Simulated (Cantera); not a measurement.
Input (Python, Cantera):

```python
import numpy as np
import cantera as ct

gas = ct.Solution("gri30.yaml")


def delay(T, t_max=10):
    gas.TPX = T, 100000, {'C2H4': 1, 'O2': 4, 'N2': 13.6}
    reactor = ct.IdealGasReactor(gas, clone=False)
    net = ct.ReactorNet([reactor])
    net.rtol, net.atol = 1e-8, 1e-16
    while net.time < t_max:
        t_old, T_old = net.time, reactor.T
        net.step()
        if reactor.T > T + 400:  # ignition: a rise of 400 K
            return t_old + (T + 400 - T_old) / (reactor.T - T_old) * (net.time - t_old)
    return np.nan


taus = []
for T in [1150, 1200, 1250, 1300, 1350, 1400, 1450, 1500, 1550, 1600]:
    taus.append(delay(T))
    print(f"T0 = {T:6g} K   tau = {taus[-1]:.4e} s")
```

Output:

```
T0 =   1150 K   tau = 1.2358e-03 s
T0 =   1200 K   tau = 3.5420e-04 s
T0 =   1250 K   tau = 1.6460e-04 s
T0 =   1300 K   tau = 1.0009e-04 s
T0 =   1350 K   tau = 6.9007e-05 s
T0 =   1400 K   tau = 5.1041e-05 s
T0 =   1450 K   tau = 3.9491e-05 s
T0 =   1500 K   tau = 3.1532e-05 s
T0 =   1550 K   tau = 2.5775e-05 s
T0 =   1600 K   tau = 2.1458e-05 s
```

Model: GRI-Mech 3.0 (53 species, 325 reactions), integrated in Cantera. GRI-Mech 3.0 was tuned for natural gas; its chemistry of ethylene as a main component is partial and can be far from experiment. Where the delays flatten at high temperature, the 400 K rule measures the pace of heat release, not the induction time.
